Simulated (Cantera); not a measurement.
Cantera with NASA thermochemical tables; ideal gases at 1 bar, condensed phases pure. Values are per mole of reaction as written; species without (g) are pure solids or liquids, kept so even where they would boil at 1 bar.

**Question.** Between 1648 and 2698 K, where is each reaction favourable under standard conditions?
- 2 BN + 3 Cl₂(g) + 3 F₂(g) → 2 BCl₃(g) + 2 NF₃(g)

**Answer.** 
- 2 BN + 3 Cl₂(g) + 3 F₂(g) → 2 BCl₃(g) + 2 NF₃(g): ΔG° is -238 kJ at 1648 K and -36 kJ at 2698 K; it stays negative (K > 1). ΔH° is -552 kJ and ΔS° -191 J/K at 2698 K.
